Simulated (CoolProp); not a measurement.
The fluid at 352.32 K and 1.2 MPa expands adiabatically to 0.0993 MPa with isentropic efficiency 1. The same conditions are run with several fluids, on thermodynamics alone (safety and materials aside).

Computed with CoolProp (reference Helmholtz-energy equation of state of each fluid (CF3OCH3 (HFE-143m): Akasaka 2012; CH2F2 (R32): Tillner-Roth 1997; R143a: Lemmon and Jacobsen 2000; CF4 (R14): Platzer 1990)). The equations of Platzer and Polt are older, rougher fits.

Rank CF3OCH3 (HFE-143m), CH2F2 (R32), R143a, CF4 (R14) by work (kJ/kg), highest first.

CH2F2 (R32) (104), R143a (70.9), CF4 (R14) (69.4), CF3OCH3 (HFE-143m) (58.6)

```csv
fluid,final temperature (K),final phase,final density (kg/m³)
CF3OCH3 (HFE-143m),273.0,gas,4.53
CH2F2 (R32),221.1,"two-phase, vapour fraction 0.979",2.99
R143a,264.8,gas,3.89
CF4 (R14),248.4,gas,4.26
```
